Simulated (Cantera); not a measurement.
Cantera run:

```python
import numpy as np
import cantera as ct

gas_names = """
    O2 CO
""".split()
cond_names = """
    Ti(b) TiC(s) TiO(a) TiO2(ru) Ti2O3(b) Ti3O5(b) Ti4O7(s)
""".split()


# ... load() reads the species with a 1 bar reference pressure and builds the phases ...
species = {s.name: s for s in load("nasa_gas.yaml", gas_names) + load("nasa_condensed.yaml", cond_names)}
T = 1225
g = {n: (s.thermo.h(T) - T * s.thermo.s(T)) / (ct.gas_constant * T * np.log(10)) for n, s in species.items()}
valid = cond_names  # the entries whose range holds T


def stable(la, lb):
    # potentials (over RT ln 10) of the two non-metals from log10 p(O2) and log10 p(CO) in bar
    mu = {}
    mu["O"] = (g["O2"] + la) / 2
    mu["C"] = (g["CO"] + lb - 1 * mu["O"]) / 1
    cost = {}
    for n in valid:
        c = species[n].composition
        cost[n] = (g[n] - sum(c.get(e, 0) * m for e, m in mu.items())) / c["Ti"]
    return min(cost, key=cost.get)


results = []
for lb in [0, -0.9, -1.9, -2.8, -3.7, -4.6, -5.6, -6.5, -7.4, -8.4, -9.3, -10.2, -11.1, -12.1, -13]:
    row = [stable(la, lb) for la in [-28, -26.1, -24.3, -22.4, -20.5, -18.7, -16.8, -14.9, -13.1, -11.2, -9.3, -7.5, -5.6, -3.7, -1.9, 0]]
    results.append(row)
    print(f"{lb:6.1f}  " + " ".join(f"{valid.index(n):x}" for n in row))
print("key: " + ", ".join(f"{i:x} {n}" for i, n in enumerate(valid)))
```

It prints:

```
   0.0  1 1 1 1 3 3 3 3 3 3 3 3 3 3 3 3
  -0.9  1 1 1 6 3 3 3 3 3 3 3 3 3 3 3 3
  -1.9  1 1 1 6 3 3 3 3 3 3 3 3 3 3 3 3
  -2.8  1 1 1 6 3 3 3 3 3 3 3 3 3 3 3 3
  -3.7  1 1 4 6 3 3 3 3 3 3 3 3 3 3 3 3
  -4.6  1 1 4 6 3 3 3 3 3 3 3 3 3 3 3 3
  -5.6  1 4 4 6 3 3 3 3 3 3 3 3 3 3 3 3
  -6.5  1 4 4 6 3 3 3 3 3 3 3 3 3 3 3 3
  -7.4  1 4 4 6 3 3 3 3 3 3 3 3 3 3 3 3
  -8.4  4 4 4 6 3 3 3 3 3 3 3 3 3 3 3 3
  -9.3  4 4 4 6 3 3 3 3 3 3 3 3 3 3 3 3
 -10.2  4 4 4 6 3 3 3 3 3 3 3 3 3 3 3 3
 -11.1  4 4 4 6 3 3 3 3 3 3 3 3 3 3 3 3
 -12.1  4 4 4 6 3 3 3 3 3 3 3 3 3 3 3 3
 -13.0  4 4 4 6 3 3 3 3 3 3 3 3 3 3 3 3
key: 0 Ti(b), 1 TiC(s), 2 TiO(a), 3 TiO2(ru), 4 Ti2O3(b), 5 Ti3O5(b), 6 Ti4O7(s)
```

Standard-state values (1 bar) from the NASA 1993 polynomials, evaluated with Cantera. TiC, TiO: taken at fixed stoichiometry. Not in the tables: Magnéli phases beyond Ti4O7, TiC-TiO solid solutions. Part of the grid cannot be reached: there another gas would pass 10 bar, or a non-metal would condense.
